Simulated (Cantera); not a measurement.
Source: NASA polynomial tables (part measured, part estimated), evaluated in Cantera. Values are per mole of reaction as written; species without (g) are pure solids or liquids, kept so even where they would boil at 1 bar. TiN: taken at fixed stoichiometry.

Problem. Between 1423 and 1948 K, where is each reaction favourable under standard conditions?
- 2 H(g) + 2 HCN(g) + 2 Ti → C2H4(g) + 2 TiN

Solution. 
- 2 H(g) + 2 HCN(g) + 2 Ti → C2H4(g) + 2 TiN: ΔG° is -710 kJ at 1423 K and -474 kJ at 1948 K; it stays negative (K > 1). ΔH° is -1379 kJ and ΔS° -465 J/K at 1948 K.
